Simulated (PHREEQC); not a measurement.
Part of a PHREEQC output (ion-association model, wateq4f.dat) (species under 1e-09 mol/kgw left out):

```
Initial solution 1.

-----------------------------Solution composition------------------------------

	Elements           Molality       Moles

	Ag                2.000e-03   2.000e-03
	Cl                4.400e-04   4.400e-04
	F                 2.000e-03   2.000e-03
	Na                4.415e-04   4.415e-04
	S(6)              7.700e-07   7.700e-07

----------------------------Description of solution----------------------------

                                       pH  =   7.254      Charge balance
                                       pe  =   4.000
                        Activity of water  =   1.000
                 Ionic strength (mol/kgw)  =   2.112e-03
                       Mass of water (kg)  =   1.000e+00
                 Total alkalinity (eq/kg)  =   7.525e-19
                       Temperature (°C)  =  25.00
                  Electrical balance (eq)  =  -2.589e-18
 Percent error, 100*(Cat-|An|)/(Cat+|An|)  =  -0.00
                               Iterations  =   5
                                  Total H  = 1.110124e+02
                                  Total O  = 5.550622e+01

----------------------------Distribution of species----------------------------

                                               Log       Log       Log    mole V
   Species          Molality    Activity  Molality  Activity     Gamma  cm³/mol

   OH-             1.892e-07   1.797e-07    -6.723    -6.745    -0.022     (0)
   H+              5.841e-08   5.570e-08    -7.234    -7.254    -0.021      0.00
   H2O             5.551e+01   9.999e-01     1.744    -0.000     0.000     18.07
Ag            2.000e-03
   Ag+             1.670e-03   1.588e-03    -2.777    -2.799    -0.022     (0)
   AgCl            3.191e-04   3.192e-04    -3.496    -3.496     0.000     (0)
   AgF             6.881e-06   6.884e-06    -5.162    -5.162     0.000     (0)
   AgCl2-          3.627e-06   3.447e-06    -5.440    -5.463    -0.022     (0)
   AgOH            2.849e-08   2.850e-08    -7.545    -7.545     0.000     (0)
   AgSO4-          1.995e-08   1.896e-08    -7.700    -7.722    -0.022     (0)
Cl            4.400e-04
   AgCl            3.191e-04   3.192e-04    -3.496    -3.496     0.000     (0)
   Cl-             1.137e-04   1.080e-04    -3.944    -3.967    -0.022     (0)
   AgCl2-          3.627e-06   3.447e-06    -5.440    -5.463    -0.022     (0)
F             2.000e-03
   F-              1.993e-03   1.893e-03    -2.701    -2.723    -0.022     (0)
   AgF             6.881e-06   6.884e-06    -5.162    -5.162     0.000     (0)
   NaF             4.566e-07   4.568e-07    -6.341    -6.340     0.000     (0)
   HF              1.580e-07   1.581e-07    -6.801    -6.801     0.000     (0)
   HF2-            1.209e-09   1.148e-09    -8.918    -8.940    -0.022     (0)
Na            4.415e-04
   Na+             4.411e-04   4.193e-04    -3.355    -3.377    -0.022     (0)
   NaF             4.566e-07   4.568e-07    -6.341    -6.340     0.000     (0)
   NaSO4-          1.353e-09   1.287e-09    -8.869    -8.890    -0.022     (0)
S(6)          7.700e-07
   SO4-2           7.487e-07   6.124e-07    -6.126    -6.213    -0.087     (0)
   AgSO4-          1.995e-08   1.896e-08    -7.700    -7.722    -0.022     (0)
   NaSO4-          1.353e-09   1.287e-09    -8.869    -8.890    -0.022     (0)

------------------------------Saturation indices-------------------------------

  Phase               SI** log IAP   log K(298 K,   1 atm)

  Ag2O             -3.67      8.91   12.58  Ag2O
  AgF:4H2O         -6.07     -5.52    0.55  AgF:4H2O
  AgMetal           6.71     -6.80  -13.51  Ag
  Cerargyrite       2.98     -6.77   -9.75  AgCl
  H2(g)           -22.51    -25.66   -3.15  H2
  H2O(g)           -1.51     -0.00    1.51  H2O
  Halite           -8.93     -7.34    1.58  NaCl
  Mirabilite      -11.85    -12.97   -1.11  Na2SO4:10H2O
  O2(g)           -38.17    -41.06   -2.89  O2
  Thenardite      -12.79    -12.97   -0.18  Na2SO4

**For a gas, SI = log10(fugacity). Fugacity = pressure * phi / 1 atm.
  For ideal gases, phi = 1.
```

Question: What share of the Ag does its main species hold, and what mean charge does dissolved Ag carry?

Answer: Ag+ holds 84 % of the Ag; over all its species the charge per Ag is 0.83.

No solid was allowed to form. Saturation is exceeded, for instance for Cerargyrite; the values hold only as long as no solid forms. Complexes and solids missing from the database can't appear. Rows of some solids may be left out of the saturation table. The pe isn't typed and stays at its default of 4, so the indices of metals, sulfur and redox gases mean little.
